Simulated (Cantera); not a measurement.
A closed system holds: 1 mol CuO, a varied amount of HF, equilibrated at 90.0 mbar.

These are equilibrium values from Cantera (NASA tables, ideal gas, pure condensed phases), not measurements of a reactor. Candidate condensed phases: Cu, CuF2, CuO, Cu(OH)2, Cu2O, H2O; 27 gas species. Mutual solubility and eutectic melting of coexisting phases are not modelled. Kinetics and transport are ignored.

Stable condensed phases, one row left out:

```
T in K \ n(HF) in mol
         3.5 4.1 4.8 5.7 6.7 7.8 9.2  11  13  15
   1775    A   A   A   A   A   A   B   B   B   B
   1675    A   A   A   A   A   A   A   A   A   B
   1475    A   A   A   A   A   A   A   A   A   A
   1375    A   A   A   A   A   A   A   A   A   A
   1275    A   A   A   A   A   A   A   A   A   A
   1175    A   A   A   A   A   A   A   A   A   A
   1075    C   C   C   C   C   C   C   C   C   C
    975    D   D   D   D   D   D   D   D   D   D
    875    D   D   D   D   D   D   D   D   D   D
```

A: Cu2O; B: gas only; C: CuO + Cu2O; D: CuF2 + CuO + Cu2O.

### Question
Give the row for 1575 K.

### Answer
3.5: Cu2O; 4.1: Cu2O; 4.8: Cu2O; 5.7: Cu2O; 6.7: Cu2O; 7.8: Cu2O; 9.2: Cu2O; 11: Cu2O; 13: Cu2O; 15: Cu2O.
